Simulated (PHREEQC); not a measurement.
PHREEQC input (ion-association model, phreeqc.dat):

```
SOLUTION 1
  temp 10
  units mmol/kgw
  pH 7 charge
END
USE solution 1
INCREMENTAL_REACTIONS true
KINETICS 1
  Quartz
    -formula SiO2
    -m0 0.41
    -parms 7.3 1
  -steps 1.25e+07 1.25e+07 1.25e+07 1.25e+07 1.25e+07 1.25e+07 1.25e+07 1.25e+07 1.25e+07 1.25e+07 1.25e+07 1.25e+07 1.25e+07 1.25e+07 1.25e+07 1.25e+07
  -cvode true
EQUILIBRIUM_PHASES 1
  CO2(g) -0.5 10
  O2(g) -0.68 10
SELECTED_OUTPUT 1
  -reset false
  -pH true
  -pe true
  -ionic_strength true
  -water true
  -kinetic_reactants Quartz
  -totals C Si C(-4) C(4)
  -molalities H+ H4SiO4 CO3-2 OH- O2 HCO3- CO2 (CO2)2 H3SiO4- H2SiO4-2
  -saturation_indices Quartz Chalcedony
PRINT
  -reset false
END
```

Selected output (columns that matter, 11 of 16 rows; time (s) added in front):

```
time (s)	Si	m_H4SiO4	si_Quartz	si_Chalcedony	dk_Quartz
1.25e+07	1.1088e-07	1.1088e-07	-2.7419	-3.2202	-1.1088e-07
3.75e+07	3.3203e-07	3.3203e-07	-2.2656	-2.7438	-1.1048e-07
5e+07	4.4231e-07	4.423e-07	-2.141	-2.6193	-1.1028e-07
6.25e+07	5.5238e-07	5.5238e-07	-2.0445	-2.5228	-1.1008e-07
8.75e+07	7.7193e-07	7.7193e-07	-1.8992	-2.3774	-1.0968e-07
1.125e+08	9.9069e-07	9.9069e-07	-1.7908	-2.2691	-1.0928e-07
1.25e+08	1.0998e-06	1.0998e-06	-1.7454	-2.2237	-1.0908e-07
1.375e+08	1.2087e-06	1.2087e-06	-1.7044	-2.1827	-1.0888e-07
1.625e+08	1.4258e-06	1.4258e-06	-1.6327	-2.111	-1.0849e-07
1.875e+08	1.6422e-06	1.6422e-06	-1.5713	-2.0496	-1.081e-07
2e+08	1.7501e-06	1.7501e-06	-1.5437	-2.022	-1.079e-07
```

At this temperature some constants are extrapolated from 25 °C, and those without enthalpy data are left unchanged.
